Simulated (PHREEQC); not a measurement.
Ca(OH)2 is added in steps, without added water, to 1 kg of water holding 0.015 mol/kgw CaCl2, 0.029 mol/kgw Na2HPO4 and 0.00092 mol/kgw H4SiO4, at 25 °C. Oxygen is held at 0.21 atm. No CO2 enters from the air. Only these solids could form: Portlandite, Hydroxyapatite, Chalcedony, Halite.

Base run: PHREEQC, ion-association model, wateq4f.dat. Each further column changes one thing. The table gives H3SiO4- (mol/kgw).

```tsv
Ca(OH)2 added (mol)	base	H4SiO4 from 0.00092 to 0.00138 mol/kgw	diluted 5-fold with water	0.01 mol/kgw H3PO4 added	no solid may form
0	2.86e-7	2.86e-7	2.50e-7	1.75e-8	1.36e-5
0.005437	8.66e-7	8.66e-7	0.000175	4.02e-8	0.000112
0.01087	0.000658	0.000672	0.000164	1.09e-7	0.000414
0.01631	0.000871	0.00131	0.000151	2.69e-7	0.000874
0.02175	0.000834	0.00125	0.000140	7.89e-7	0.000810
0.02719	0.000783	0.00118	0.000133	0.000404	0.000744
0.03081	0.000750	0.00113	0.000133	0.000873	0.000706
0.03625	0.000697	0.00105	0.000133	0.000851	0.000655
0.04169	0.000647	0.000974	0.000133	0.000803	0.000611
0.04713	0.000604	0.000909	0.000133	0.000753	0.000573
0.05256	0.000604	0.000907	0.000133	0.000700	0.000539
0.058	0.000604	0.000907	0.000133	0.000650	0.000510
```

H3PO4, which wateq4f.dat lacks, is added to it with the constant of phreeqc.dat. In at least one series the solution becomes supersaturated in solids that the run did not let form, among them Portlandite, Hydroxyapatite, Chalcedony.
